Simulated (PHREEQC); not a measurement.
A solution holds 0.019 mol RbOH, 0.0011 mol K2SiO3 and 0.028 mol HI per kg of water, at 20 °C. Closed to the air; pH follows from the charge balance.

All values are PHREEQC results (ion-association model, wateq4f.dat), not measurements.

**Question.** Give the saturation index SI = log(IAP/K) of SiO2(a) (SiO2), Chalcedony (SiO2), Quartz (SiO2), before anything precipitates. Which could form?

**Answer.** SiO2(a) -0.20; Chalcedony +0.66; Quartz +1.10. Supersaturated: Chalcedony, Quartz. (pH 2.22.)
